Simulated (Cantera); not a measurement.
Standard-state values (1 bar) from the NASA 1993 polynomials, evaluated with Cantera. Values are per mole of reaction as written; species without (g) are pure solids or liquids, kept so even where they would boil at 1 bar. VO: taken at fixed stoichiometry.

3 N2(g) + V2O5 ⇌ 3 N2O(g) + 2 VO

```json
[
 {"T (K)": "300", "ΔH° (kJ)": "931.8", "ΔS° (J/K)": "32.7", "ΔG° (kJ)": "922.0", "log10 K": "-160.53", "condensed phases": "V2O5(s), VO(s)"},
 {"T (K)": "1473", "ΔH° (kJ)": "867.5", "ΔS° (J/K)": "-40.8", "ΔG° (kJ)": "927.7", "log10 K": "-32.90", "condensed phases": "V2O5(l), VO(s)"},
 {"T (K)": "1673", "ΔH° (kJ)": "(withheld)", "ΔS° (J/K)": "(withheld)", "ΔG° (kJ)": "(withheld)", "log10 K": "(withheld)", "condensed phases": "V2O5(l), VO(s)"},
 {"T (K)": "1873", "ΔH° (kJ)": "(withheld)", "ΔS° (J/K)": "(withheld)", "ΔG° (kJ)": "(withheld)", "log10 K": "(withheld)", "condensed phases": "V2O5(l), VO(s)"},
 {"T (K)": "2073", "ΔH° (kJ)": "993.2", "ΔS° (J/K)": "21.3", "ΔG° (kJ)": "948.9", "log10 K": "-23.91", "condensed phases": "V2O5(l), VO(l)"},
 {"T (K)": "2273", "ΔH° (kJ)": "995.4", "ΔS° (J/K)": "22.4", "ΔG° (kJ)": "944.6", "log10 K": "-21.71", "condensed phases": "V2O5(l), VO(l)"},
 {"T (K)": "2473", "ΔH° (kJ)": "(withheld)", "ΔS° (J/K)": "(withheld)", "ΔG° (kJ)": "(withheld)", "log10 K": "(withheld)", "condensed phases": "V2O5(l), VO(l)"},
 {"T (K)": "2673", "ΔH° (kJ)": "(withheld)", "ΔS° (J/K)": "(withheld)", "ΔG° (kJ)": "(withheld)", "log10 K": "(withheld)", "condensed phases": "V2O5(l), VO(l)"},
 {"T (K)": "2873", "ΔH° (kJ)": "1002.8", "ΔS° (J/K)": "25.2", "ΔG° (kJ)": "930.3", "log10 K": "-16.91", "condensed phases": "V2O5(l), VO(l)"}
]
```

Q: Complete the blanks.

A: 
- 1673, ΔH° (kJ): 871.8
- 1673, ΔS° (J/K): -38.1
- 1673, ΔG° (kJ): 935.6
- 1673, log10 K: -29.21
- 1873, ΔH° (kJ): 877.5
- 1873, ΔS° (J/K): -34.9
- 1873, ΔG° (kJ): 942.9
- 1873, log10 K: -26.29
- 2473, ΔH° (kJ): 997.8
- 2473, ΔS° (J/K): 23.4
- 2473, ΔG° (kJ): 940.0
- 2473, log10 K: -19.85
- 2673, ΔH° (kJ): 1000.2
- 2673, ΔS° (J/K): 24.3
- 2673, ΔG° (kJ): 935.2
- 2673, log10 K: -18.28
